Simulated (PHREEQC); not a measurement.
Part of a PHREEQC output (ion-association model, phreeqc.dat) (species under 1e-09 mol/kgw left out):

```
Initial solution 1.

-----------------------------Solution composition------------------------------

	Elements           Molality       Moles

	B                 4.000e-04   4.000e-04
	Fe(2)             2.700e-02   2.700e-02
	S(6)              1.570e-01   1.570e-01
	Zn                1.300e-01   1.300e-01

----------------------------Description of solution----------------------------

                                       pH  =   5.617      Charge balance
                                       pe  =   4.000
    Specific Conductance (µS/cm,  20°C)  = 8921
                        Density (g/cm³)  =   1.02315
                               Volume (L)  =   1.00192
                        Activity of water  =   0.996
                 Ionic strength (mol/kgw)  =   3.130e-01
                       Mass of water (kg)  =   1.000e+00
                 Total alkalinity (eq/kg)  =  -3.197e-14
                       Temperature (°C)  =  20.00
                  Electrical balance (eq)  =   1.767e-10
 Percent error, 100*(Cat-|An|)/(Cat+|An|)  =   0.00
                               Iterations  =   7
                                  Total H  = 1.110136e+02
                                  Total O  = 5.613542e+01

----------------------------Distribution of species----------------------------

                                               Log       Log       Log    mole V
   Species          Molality    Activity  Molality  Activity     Gamma  cm³/mol

   H+              3.087e-06   2.415e-06    -5.510    -5.617    -0.107      0.00
   OH-             4.201e-09   2.825e-09    -8.377    -8.549    -0.172     -3.51
   H2O             5.551e+01   9.964e-01     1.744    -0.002     0.000     18.05
B             4.000e-04
   H3BO3           3.999e-04   4.298e-04    -3.398    -3.367     0.031     38.83
   H2BO3-          1.271e-07   9.334e-08    -6.896    -7.030    -0.134     (0)
Fe(2)         2.700e-02
   Fe+2            1.665e-02   4.813e-03    -1.779    -2.318    -0.539    -21.44
   FeSO4           1.035e-02   1.113e-02    -1.985    -1.954     0.031     24.60
   FeOH+           6.034e-07   4.295e-07    -6.219    -6.367    -0.148     (0)
   FeHSO4+         2.371e-07   1.741e-07    -6.625    -6.759    -0.134     (0)
S(6)          1.570e-01
   SO4-2           5.719e-02   1.427e-02    -1.243    -1.846    -0.603     15.70
   ZnSO4           4.733e-02   5.086e-02    -1.325    -1.294     0.031     22.58
   Zn(SO4)2-2      2.106e-02   6.133e-03    -1.676    -2.212    -0.536    -13.06
   FeSO4           1.035e-02   1.113e-02    -1.985    -1.954     0.031     24.60
   HSO4-           4.097e-06   3.010e-06    -5.388    -5.521    -0.134     40.36
   FeHSO4+         2.371e-07   1.741e-07    -6.625    -6.759    -0.134     (0)
Zn            1.300e-01
   Zn+2            6.160e-02   1.582e-02    -1.210    -1.801    -0.591    -24.06
   ZnSO4           4.733e-02   5.086e-02    -1.325    -1.294     0.031     22.58
   Zn(SO4)2-2      2.106e-02   6.133e-03    -1.676    -2.212    -0.536    -13.06
   ZnOH+           6.624e-06   4.866e-06    -5.179    -5.313    -0.134     (0)
   Zn(OH)2         3.155e-08   3.390e-08    -7.501    -7.470     0.031     (0)

------------------------------Saturation indices-------------------------------

  Phase               SI** log IAP   log K(293 K,   1 atm)

  H2(g)           -19.27    -22.36   -3.09  H2
  H2O(g)           -1.64     -0.00    1.63  H2O
  Melanterite      -1.90     -4.17   -2.27  FeSO4:7H2O
  O2(g)           -46.45    -49.30   -2.85  O2
  Zn(OH)2(e)       -2.07      9.43   11.50  Zn(OH)2

**For a gas, SI = log10(fugacity). Fugacity = pressure * phi / 1 atm.
  For ideal gases, phi = 1.
```

What share of the Zn does its main species hold, and what mean charge does dissolved Zn carry?

Zn+2 holds 47 % of the Zn; over all its species the charge per Zn is 0.62.

No solid was allowed to form. Rows of some solids may be left out of the saturation table. The pe isn't typed and stays at its default of 4, so the indices of metals, sulfur and redox gases mean little. The printed conductance leaves out ions that have no diffusion coefficient in the database.
